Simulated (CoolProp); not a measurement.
A single-stage vapour-compression cycle with the fluid: evaporating at 277.15 K (dew point), condensing at 318.15 K (bubble point), superheat 0 K, subcooling 8 K, compressor efficiency 0.6, no pressure losses. The same conditions are run with several fluids, on thermodynamics alone (safety and materials aside).

The numbers come from the reference Helmholtz-energy equation of state of each fluid (1-butene: Lemmon 2005; chlorine: Thol 2021; n-perfluorobutane: Gao 2022; R134a: Tillner-Roth 1994; R245ca: Zhou 2016; R404A: Lemmon 2003) in CoolProp. Blends and air are pseudo-pure fits.

```csv
fluid,cooling COP,pressure ratio,discharge temperature (K),refrigerating effect (kJ/kg),volumetric capacity (kJ/m³)
1-butene,3.63,3.51,337.2,307,1180
chlorine,3.56,3.07,412.8,231,3200
n-perfluorobutane,3.13,3.78,318.2,58.0,814
R134a,3.49,3.44,337.8,149,2470
R245ca,3.64,4.98,332.1,171,418
R404A,3.16,3.03,334.2,113,3900
```

The compression ends wet for: n-perfluorobutane.
